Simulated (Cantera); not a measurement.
Cantera with NASA thermochemical tables; ideal gases at 1 bar, condensed phases pure. Values are per mole of reaction as written; species without (g) are pure solids or liquids, kept so even where they would boil at 1 bar. VN, VO: taken at fixed stoichiometry.

### Question
Between 300 and 1923 K, where is each reaction favourable under standard conditions?
- VO + 2 N2O(g) → VN + 3 NO(g)

### Answer
- VO + 2 N2O(g) → VN + 3 NO(g): ΔG° is 268 kJ at 300 K and -26 kJ at 1923 K; it changes sign between 1698 and 1773 K. ΔH° is 301 kJ and ΔS° 170 J/K at 1923 K.
